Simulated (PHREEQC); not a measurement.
PHREEQC input (ion-association model, wateq4f.dat):

```
SOLUTION 1
  temp 20
  units mol/kgw
  pH 7 charge
  Br 0.0046
  Cl 0.1594
  Ca 0.0007
  Cu(2) 0.079
END
```

Output (species under 1e-08 mol/kgw left out):

```
Initial solution 1.

-----------------------------Solution composition------------------------------

	Elements           Molality       Moles

	Br                4.600e-03   4.600e-03
	Ca                7.000e-04   7.000e-04
	Cl                1.594e-01   1.594e-01
	Cu(2)             7.900e-02   7.900e-02

----------------------------Description of solution----------------------------

                                       pH  =   2.438      Charge balance
                                       pe  =   4.000
                        Activity of water  =   0.996
                 Ionic strength (mol/kgw)  =   2.286e-01
                       Mass of water (kg)  =   1.000e+00
                 Total alkalinity (eq/kg)  =  -4.600e-03
                       Temperature (°C)  =  20.00
                  Electrical balance (eq)  =   8.324e-10
 Percent error, 100*(Cat-|An|)/(Cat+|An|)  =   0.00
                               Iterations  =   8
                                  Total H  = 1.110170e+02
                                  Total O  = 5.550622e+01

----------------------------Distribution of species----------------------------

                                               Log       Log       Log    mole V
   Species          Molality    Activity  Molality  Activity     Gamma  cm³/mol

   H+              4.600e-03   3.651e-03    -2.337    -2.438    -0.100      0.00
   H2O             5.551e+01   9.959e-01     1.744    -0.002     0.000     18.05
Br            4.600e-03
   Br-             4.600e-03   3.419e-03    -2.337    -2.466    -0.129     (0)
Ca            7.000e-04
   Ca+2            7.000e-04   2.190e-04    -3.155    -3.660    -0.505     (0)
Cl            1.594e-01
   Cl-             1.517e-01   1.067e-01    -0.819    -0.972    -0.153     (0)
   CuCl+           7.162e-03   5.086e-03    -2.145    -2.294    -0.149     (0)
   CuCl2           2.618e-04   2.759e-04    -3.582    -3.559     0.023     (0)
   CuCl3-          1.345e-07   9.548e-08    -6.871    -7.020    -0.149     (0)
Cu(2)         7.900e-02
   Cu+2            7.158e-02   2.271e-02    -1.145    -1.644    -0.499     (0)
   CuCl+           7.162e-03   5.086e-03    -2.145    -2.294    -0.149     (0)
   CuCl2           2.618e-04   2.759e-04    -3.582    -3.559     0.023     (0)
   CuCl3-          1.345e-07   9.548e-08    -6.871    -7.020    -0.149     (0)
   CuOH+           8.723e-08   6.194e-08    -7.059    -7.208    -0.149     (0)

------------------------------Saturation indices-------------------------------

  Phase               SI** log IAP   log K(293 K,   1 atm)

  Atacamite        -4.53      3.05    7.57  Cu2(OH)3Cl
  Cu(OH)2          -5.60      3.23    8.83  Cu(OH)2
  H2(g)           -12.88    -16.00   -3.13  H2
  H2O(g)           -1.64     -0.00    1.64  H2O
  Melanothallite   -7.47     -3.59    3.88  CuCl2
  O2(g)           -59.16    -62.02   -2.85  O2
  Portlandite     -21.98      1.21   23.19  Ca(OH)2
  Tenorite         -4.58      3.23    7.81  CuO

**For a gas, SI = log10(fugacity). Fugacity = pressure * phi / 1 atm.
  For ideal gases, phi = 1.
```

Precipitation was switched off in this run. Rows of some solids may be left out of the saturation table. The pe isn't typed and stays at its default of 4, so the indices of metals, sulfur and redox gases mean little.
